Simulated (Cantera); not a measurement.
A freely propagating, adiabatic, planar premixed flame of C2H4 : O2 : N2 = 1 : 4.05 : 15.2 (molar parts), equivalence ratio 0.74, unburnt at 675 K and 13300 Pa; mixture-averaged transport, grid criteria slope 0.08 and curve 0.16, no radiation.

Cantera simulation using GRI-Mech 3.0 (53 species, 325 reactions); the numbers are that mechanism's predictions, not measurements. GRI-Mech 3.0 was tuned for natural gas; its chemistry of ethylene as a main component is partial and can be far from experiment. Burning velocities carry a grid error of a few per cent, more on coarse grids.

### Question
What does this change do: O2 4.05 to 5.1 parts?

### Answer
```
quantity                    before     after
------------------------  --------  --------
laminar burning velocity  317 cm/s  324 cm/s
thermal thickness          1.87 mm   1.78 mm
peak x(CH3)               0.000785  0.000685
peak x(H2O2)               5.04e-5   5.83e-5
peak x(C2H2)               0.00126  0.000850
```

### Question
What does this change do: inlet temperature 675 to 550 K?

### Answer
| quantity | before | after |
|---|---|---|
| laminar burning velocity | 317 cm/s | 215 cm/s |
| thermal thickness | 1.87 mm | 1.89 mm |
| peak x(CH3) | 0.000785 | 0.000714 |
| peak x(H2O2) | 5.04e-5 | 4.11e-5 |
| peak x(C2H2) | 0.00126 | 0.00107 |
